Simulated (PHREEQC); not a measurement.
Synthetic water in mg/L, 25 °C, pH 6.7, pe 8.8: Na 0.834; K 2.42; Ca 0.761; Mg 0.169; Cl 2.5; S(6) as SO4 1.37; Alkalinity as HCO3 2.98; Ni 0.011; B 0.0399; Pb 0.00726; Ba 0.0735; Br 0.16; Li 0.000233.

Valence states are taken as typed.

All values are PHREEQC results (ion-association model, wateq4f.dat), not measurements.

Each row changes one thing in this solution. This is a speciation only: nothing precipitates in the calculation.

```json
[
 {"case": "as made", "HCO3- (mol/kgw)": "4.89e-5", "CO2 (mol/kgw)": "2.16e-5", "Ni+2 (mol/kgw)": "1.72e-7", "CaSO4 (mol/kgw)": "4.72e-8", "Pb+2 (mol/kgw)": "2.65e-8", "MgSO4 (mol/kgw)": "2.03e-8", "SI of Barite (BaSO4)": "-1.21", "SI of Pb(OH)2 (Pb(OH)2)": "-2.36"},
 {"case": "Cl from 2.5 to 5 mg/L", "HCO3- (mol/kgw)": "4.89e-5", "CO2 (mol/kgw)": "2.16e-5", "Ni+2 (mol/kgw)": "1.72e-7", "CaSO4 (mol/kgw)": "4.67e-8", "Pb+2 (mol/kgw)": "2.64e-8", "MgSO4 (mol/kgw)": "2.01e-8", "SI of Barite (BaSO4)": "-1.21", "SI of Pb(OH)2 (Pb(OH)2)": "-2.36"},
 {"case": "temperature from 25 to 5 °C at the same typed pH", "HCO3- (mol/kgw)": "4.90e-5", "CO2 (mol/kgw)": "3.16e-5", "Ni+2 (mol/kgw)": "1.77e-7", "CaSO4 (mol/kgw)": "3.88e-8", "Pb+2 (mol/kgw)": "2.81e-8", "MgSO4 (mol/kgw)": "1.17e-8", "SI of Barite (BaSO4)": "-0.82", "SI of Pb(OH)2 (Pb(OH)2)": "-3.07"},
 {"case": "all concentrations times 4 at the same typed pH", "HCO3- (mol/kgw)": "0.000194", "CO2 (mol/kgw)": "8.45e-5", "Ni+2 (mol/kgw)": "5.66e-7", "CaSO4 (mol/kgw)": "6.53e-7", "Pb+2 (mol/kgw)": "7.22e-8", "MgSO4 (mol/kgw)": "2.81e-7", "SI of Barite (BaSO4)": "-0.07", "SI of Pb(OH)2 (Pb(OH)2)": "-1.95"},
 {"case": "pH from 6.7 to 7.2 at the same alkalinity", "HCO3- (mol/kgw)": "4.85e-5", "CO2 (mol/kgw)": "6.77e-6", "Ni+2 (mol/kgw)": "1.49e-7", "CaSO4 (mol/kgw)": "4.72e-8", "Pb+2 (mol/kgw)": "1.82e-8", "MgSO4 (mol/kgw)": "2.03e-8", "SI of Barite (BaSO4)": "-1.21", "SI of Pb(OH)2 (Pb(OH)2)": "-1.52"},
 {"case": "Na from 0.834 to 2.5 mg/L", "HCO3- (mol/kgw)": "4.89e-5", "CO2 (mol/kgw)": "2.16e-5", "Ni+2 (mol/kgw)": "1.72e-7", "CaSO4 (mol/kgw)": "4.66e-8", "Pb+2 (mol/kgw)": "2.65e-8", "MgSO4 (mol/kgw)": "2.01e-8", "SI of Barite (BaSO4)": "-1.21", "SI of Pb(OH)2 (Pb(OH)2)": "-2.36"}
]
```

Species that the database lacks are ignored. Constants without temperature data keep their 25 °C values here. The database's nickel carbonate constants are estimates that later reviews lower a good deal.
